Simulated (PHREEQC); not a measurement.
# Reverse-osmosis permeate: speciation

Model water analysis in mg/L, 25 °C, pH 6.9, pe 0.3: Na 0.317; K 9.49; Ca 0.786; Mg 0.789; Cl 0.851; S(6) as SO4 8.08; Alkalinity as HCO3 10.5; Mn(2) 0.002; Ba 1.47; Si as SiO2 0.00232; Fe(2) 0.00657.

Valence states are taken as typed.

Model: ion-association model, phreeqc.dat, run in PHREEQC.

The ionic strength comes out as 0.000516 mol/kgw. The charge-balance error is 2.4 %.

| species | molality | activity | log γ |
|---|---|---|---|
| K+ | 0.000243 | 0.000236 | -0.011 |
| HCO3- | 0.000172 | 0.000168 | -0.011 |
| SO4-2 | 8.29e-5 | 7.48e-5 | -0.045 |
| CO2 | 4.74e-5 | 4.74e-5 | 0.000 |
| Mg+2 | 3.19e-5 | 2.88e-5 | -0.044 |
| Cl- | 2.40e-5 | 2.34e-5 | -0.011 |
| Ca+2 | 1.93e-5 | 1.75e-5 | -0.045 |
| Na+ | 1.38e-5 | 1.34e-5 | -0.011 |
| Ba+2 | 1.03e-5 | 9.32e-6 | -0.045 |
| MgSO4 | 5.05e-7 | 5.05e-7 | 0.000 |
| BaSO4 | 3.49e-7 | 3.49e-7 | 0.000 |

This is a speciation only: nothing precipitates in the calculation. Examples of supersaturated solids here: Barite. Others may be too. Complexes and solids missing from the database can't appear.
